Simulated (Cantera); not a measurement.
An adiabatic, constant-pressure homogeneous reactor starts with C₂H₄ : O₂ : N₂ = 1 : 1.76 : 6.64 (molar parts), at 1775 K and 500000 Pa.

Cantera simulation using GRI-Mech 3.0 (53 species, 325 reactions); the numbers are that mechanism's predictions, not measurements. GRI-Mech 3.0 was tuned for natural gas; its chemistry of ethylene as a main component is partial and can be far from experiment. Above 3000 K some thermodynamic fits are extrapolated.

Predict: time of steepest temperature rise; temperature at 0.200 s; equilibrium temperature; x(O₂) at 0.200 s; x(O) at 0.200 s; x(NO) at 0.200 s; x(OH) at 0.200 s.


| Property | Value |
|---|---|
| time of steepest temperature rise | 2.90 µs |
| temperature at 0.200 s | 3066 K |
| equilibrium temperature | 3066 K |
| x(O₂) at 0.200 s | 0.00107 (gas-phase equilibrium 0.00107) |
| x(O) at 0.200 s | 0.00208 (gas-phase equilibrium 0.00208) |
| x(NO) at 0.200 s | 0.00326 (gas-phase equilibrium 0.00326) |
| x(OH) at 0.200 s | 0.0106 (gas-phase equilibrium 0.0106) |
